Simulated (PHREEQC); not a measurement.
Part of a PHREEQC output (ion-association model, wateq4f.dat) (species under 1e-09 mol/kgw left out):

```
Initial solution 1.

-----------------------------Solution composition------------------------------

	Elements           Molality       Moles

	C(4)              1.500e-01   1.500e-01
	Cl                2.000e-03   2.000e-03
	Na                1.520e-01   1.520e-01
	Se(6)             1.100e-03   1.100e-03

----------------------------Description of solution----------------------------

                                       pH  =   7.397      Charge balance
                                       pe  =   4.000
                        Activity of water  =   0.995
                 Ionic strength (mol/kgw)  =   1.425e-01
                       Mass of water (kg)  =   1.000e+00
                 Total alkalinity (eq/kg)  =   1.478e-01
                       Total CO2 (mol/kg)  =   1.500e-01
                       Temperature (°C)  =  85.00
                  Electrical balance (eq)  =  -4.293e-17
 Percent error, 100*(Cat-|An|)/(Cat+|An|)  =  -0.00
                               Iterations  =   6
                                  Total H  = 1.111476e+02
                                  Total O  = 5.595208e+01

----------------------------Distribution of species----------------------------

                                               Log       Log       Log    mole V
   Species          Molality    Activity  Molality  Activity     Gamma  cm³/mol

   OH-             1.062e-05   7.509e-06    -4.974    -5.124    -0.151     (0)
   H+              5.065e-08   4.010e-08    -7.295    -7.397    -0.101      0.00
   H2O             5.551e+01   9.950e-01     1.744    -0.002     0.000     18.60
C(4)          1.500e-01
   HCO3-           1.297e-01   9.635e-02    -0.887    -1.016    -0.129     (0)
   CO2             8.550e-03   8.835e-03    -2.068    -2.054     0.014     (0)
   NaCO3-          5.754e-03   4.275e-03    -2.240    -2.369    -0.129     (0)
   NaHCO3          5.428e-03   5.609e-03    -2.265    -2.251     0.014     (0)
   CO3-2           5.859e-04   1.786e-04    -3.232    -3.748    -0.516     (0)
Cl            2.000e-03
   Cl-             2.000e-03   1.421e-03    -2.699    -2.848    -0.149     (0)
Na            1.520e-01
   Na+             1.408e-01   1.035e-01    -0.851    -0.985    -0.134     (0)
   NaCO3-          5.754e-03   4.275e-03    -2.240    -2.369    -0.129     (0)
   NaHCO3          5.428e-03   5.609e-03    -2.265    -2.251     0.014     (0)
Se(6)         1.100e-03
   SeO4-2          1.100e-03   3.211e-04    -2.959    -3.493    -0.535     (0)
   HSeO4-          3.209e-09   2.359e-09    -8.494    -8.627    -0.134     (0)

------------------------------Saturation indices-------------------------------

  Phase               SI** log IAP   log K(358 K,   1 atm)

  CO2(g)           -0.13     -2.05   -1.92  CO2
  H2(g)           -22.79    -26.16   -3.37  H2
  H2O(g)           -0.22     -0.00    0.22  H2O
  Halite           -5.53     -3.83    1.69  NaCl
  Nahcolite        -1.91     -2.00   -0.09  NaHCO3
  Natron           -6.36     -5.74    0.62  Na2CO3:10H2O
  O2(g)           -20.84    -23.95   -3.11  O2
  Thermonatrite    -5.50     -5.72   -0.22  Na2CO3:H2O
  Trona            -4.72     -7.72   -3.01  NaHCO3:Na2CO3:2H2O

**For a gas, SI = log10(fugacity). Fugacity = pressure * phi / 1 atm.
  For ideal gases, phi = 1.
```

Question: What share of the Na does its main species hold, and what mean charge does dissolved Na carry?

Answer: Na+ holds 93 % of the Na; over all its species the charge per Na is 0.89.

No solid was allowed to form. At this temperature some constants are extrapolated from 25 °C, and those without enthalpy data are left unchanged. Rows of some solids may be left out of the saturation table. The pe isn't typed and stays at its default of 4, so the indices of metals, sulfur and redox gases mean little. Solids whose constants lack an enthalpy keep their 25 °C log K in the table.
